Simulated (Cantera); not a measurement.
# Si3N4 + C + N2 (sublimation and decomposition of ceramics)

A closed system holds: 1 mol Si3N4, 0.026 mol C, 0.11 mol N2.

Cantera equilibrium calculation (NASA polynomials, part measured and part estimated; ideal gas, pure solids and liquids). Candidate condensed phases: C, Si, SiC, Si3N4; 20 gas species. Mutual solubility and eutectic melting of coexisting phases are not modelled. Equilibrium is a limit: real reactors are often held back by kinetics, nucleation or transport.

Stable condensed phases:

```
T in °C \ P in Pa
               1     7.2      52     370    2700   19000  140000 1000000
   1952        A       A       A       B       B       B       B       C
   1902        A       A       D       B       B       B       C       C
   1852        A       A       D       B       B       B       C       C
   1802        A       A       B       B       B       B       C       C
   1752        A       A       B       B       B       B       C       C
   1702        A       D       B       B       B       C       C       C
   1652        A       B       B       B       B       C       C       E
   1602        A       B       B       B       B       C       C       E
   1552        B       B       B       B       C       C       C       E
   1502        B       B       B       B       C       C       C       E
   1452        B       B       B       C       C       C       E       E
   1402        B       B       B       C       C       C       E       E
   1352        B       B       C       C       C       C       E       E
```

A: gas only; B: Si + SiC; C: SiC + Si3N4; D: Si; E: C + Si3N4.
